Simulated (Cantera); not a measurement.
Charge: 1 mol C2F6, 0.14 mol H2, held at 1500 K and 0.133 bar.

Cantera equilibrium calculation (NASA polynomials, part measured and part estimated; ideal gas, pure solids and liquids). Candidate condensed phases: C, C6H6, C7H8, C8H18; 95 gas species. The feed counts by its element totals alone. Gases not in the tables: C2F6 and larger saturated fluorocarbons. Kinetics and transport are ignored.

Base state: CF4 0.836, HF 0.164, CF2 0.000107, CF3 4.54e-5 (mole fractions); condensed: C(graphite).

Task: What changes in the equilibrium state with this change: H2 from 0.14 to 0.2 mol?

Result: 
| species | before | after |
|---|---|---|
| CF4 | 0.836 | 0.778 |
| HF | 0.164 | 0.222 |
| CF2 | 0.000107 | 0.000103 |
| CF3 | 4.54e-5 | 4.30e-5 |
| C(graphite), mol | 0.570 | 0.600 |

Task: What changes in the equilibrium state with this change: temperature from 1500 K to 2800 K?

Result: 
```tsv
species	before	after
CF2	0.000107	0.435
F	8.55e-6	0.434
HF	0.164	0.0704
CF4	0.836	0.0175
CF	1.41e-9	0.0321
CF3	4.54e-5	0.0107
C3	<1e-9	0.000237
C2F2	<1e-9	0.000133
C	<1e-9	4.94e-5
H	1.22e-9	3.42e-5
C2	<1e-9	2.31e-5
C(graphite), mol	0.570	0.0261
```
The tables' values for C2F4 are old estimates; treat these amounts as uncertain.
